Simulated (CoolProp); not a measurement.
A simple Rankine cycle with acetone: condensing at 293.15 K, boiler at 1.81 MPa, turbine inlet 549 K, turbine efficiency 0.75, pump efficiency 0.6, no recuperator. Each further row changes one setting.

Computed with CoolProp (reference Helmholtz-energy equation of state, Lemmon 2006). It is a short technical equation, of lower accuracy than the large ones.

```json
[
 {"case": "as stated", "thermal efficiency (%)": "21.5", "net work (kJ/kg)": "199", "heat in (kJ/kg)": "926", "turbine exit temperature (K)": "419.1", "volume ratio over the turbine": "63.5"},
 {"case": "condensing temperature 285.15 K", "thermal efficiency (%)": "22.7", "net work (kJ/kg)": "214", "heat in (kJ/kg)": "943", "turbine exit temperature (K)": "409.9", "volume ratio over the turbine": "90.1"},
 {"case": "boiler pressure 1.27 MPa", "thermal efficiency (%)": "20.2", "net work (kJ/kg)": "190", "heat in (kJ/kg)": "938", "turbine exit temperature (K)": "432.1", "volume ratio over the turbine": "44.1"},
 {"case": "turbine efficiency 0.65", "thermal efficiency (%)": "18.6", "net work (kJ/kg)": "172", "heat in (kJ/kg)": "926", "turbine exit temperature (K)": "435.3", "volume ratio over the turbine": "66.0"}
]
```
